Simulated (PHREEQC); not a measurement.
Model water analysis in mg/L, 25 °C, pH 6.79, pe 2.2: Na 37.8; K 10.7; Ca 146; Mg 132; Cl 498; S(6) as SO4 51.1; Alkalinity as HCO3 290; Sr 0.716; Ba 2.75; B 0.0382.

Valence states are taken as typed.

Computed with PHREEQC (ion-association model, phreeqc.dat).

Precipitation was switched off in this run.

Problem. Estimate the specific conductance.

Solution. specific conductance 2050 µS/cm.

Problem. In which forms is C present?

Solution. HCO3- 73 %, CO2 23 %, MgHCO3+ 2.5 %, CaHCO3+ 1.8 % of the C.

Saturation is exceeded, for instance for Barite; the values hold only as long as no solid forms.
